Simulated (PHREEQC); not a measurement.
Part of a PHREEQC output (Pitzer model, pitzer.dat) (species under 1e-09 mol/kgw left out):

```
Initial solution 1.

-----------------------------Solution composition------------------------------

	Elements           Molality       Moles

	B                 5.200e-04   5.200e-04
	Br                7.100e-04   7.100e-04
	Cl                8.000e-02   8.000e-02
	K                 7.100e-04   7.100e-04
	Mg                4.000e-02   4.000e-02
	Na                2.600e-04   2.600e-04

----------------------------Description of solution----------------------------

                                       pH  =   8.568      Charge balance
                                       pe  =   4.000
    Specific Conductance (µS/cm,  50°C)  = 12834
                        Density (g/cm³)  =   0.99128
                               Volume (L)  =   1.01277
                        Activity of water  =   0.998
                 Ionic strength (mol/kgw)  =   1.207e-01
                       Mass of water (kg)  =   1.000e+00
                 Total alkalinity (eq/kg)  =   2.600e-04
                       Temperature (°C)  =  50.00
                  Electrical balance (eq)  =   1.297e-13
 Percent error, 100*(Cat-|An|)/(Cat+|An|)  =   0.00
                               Iterations  =  14
                         Gamma iterations  =   3
                      Osmotic coefficient  =   0.86603
                         Density of water  =   0.98803
                                  Total H  = 1.110143e+02
                                  Total O  = 5.550804e+01

----------------------------Distribution of species----------------------------

                                                    MacInnes  MacInnes
                                MacInnes       Log       Log       Log    mole V
   Species          Molality    Activity  Molality  Activity     Gamma  cm³/mol

   OH-             3.060e-05   2.019e-05    -4.514    -4.695    -0.181     -3.29
   H+              3.469e-09   2.706e-09    -8.460    -8.568    -0.108      0.00
   H2O             5.551e+01   9.981e-01     1.744    -0.001     0.000     18.23
B             5.200e-04
   B(OH)3          3.631e-04   3.684e-04    -3.440    -3.434     0.006     40.67
   B(OH)4-         1.191e-04   7.836e-05    -3.924    -4.106    -0.182     (0)
   MgB(OH)4+       3.775e-05   2.828e-05    -4.423    -4.549    -0.126     (0)
Br            7.100e-04
   Br-             7.100e-04   5.369e-04    -3.149    -3.270    -0.121     25.56
Cl            8.000e-02
   Cl-             8.000e-02   5.984e-02    -1.097    -1.223    -0.126     18.60
K             7.100e-04
   K+              7.100e-04   5.370e-04    -3.149    -3.270    -0.121      9.88
Mg            4.000e-02
   Mg+2            3.989e-02   1.440e-02    -1.399    -1.842    -0.442    -21.85
   MgOH+           7.254e-05   6.173e-05    -4.139    -4.209    -0.070     (0)
   MgB(OH)4+       3.775e-05   2.828e-05    -4.423    -4.549    -0.126     (0)
Na            2.600e-04
   Na+             2.600e-04   1.997e-04    -3.585    -3.700    -0.115     -0.13

------------------------------Saturation indices-------------------------------

  Phase               SI** log IAP   log K(323 K,   1 atm)

  Bischofite       -8.58     -4.29    4.28  MgCl2:6H2O
  Borax           -16.47     -4.00   12.46  Na2(B4O5(OH)4):8H2O
  Boric_acid,s     -3.40     -3.43   -0.03  B(OH)3
  Brucite          -0.63    -11.23  -10.60  Mg(OH)2
  Carnallite      -13.23     -8.79    4.45  KMgCl3:6H2O
  H2O(g)           -0.92     -0.00    0.92  H2O
  Halite           -6.54     -4.92    1.62  NaCl
  K2B4O7:4H2O     -17.04     -3.14   13.91  K2B4O7:4H2O
  KB5O8:4H2O      -16.54    -11.87    4.67  KB5O8:4H2O
  MgCl2_2H2O      -16.93     -4.29   12.64  MgCl2:2H2O
  MgCl2_4H2O      -10.77     -4.29    6.47  MgCl2:4H2O
  NaB5O8:5H2O     -18.19    -12.30    5.89  NaB5O8:5H2O
  NaBO2:4H2O       -8.14      1.43    9.57  NaBO2:4H2O
  Sylvite          -5.61     -4.49    1.12  KCl

**For a gas, SI = log10(fugacity). Fugacity = pressure * phi / 1 atm.
  For ideal gases, phi = 1.
```

Task: What share of the B does its main species hold, and what mean charge does dissolved B carry?

Result: B(OH)3 holds 70 % of the B; over all its species the charge per B is -0.16.

No solid was allowed to form. Constants without temperature data keep their 25 °C values here. Rows of some solids may be left out of the saturation table. The pe isn't typed and stays at its default of 4, so the indices of metals, sulfur and redox gases mean little. Solids whose constants lack an enthalpy keep their 25 °C log K in the table.
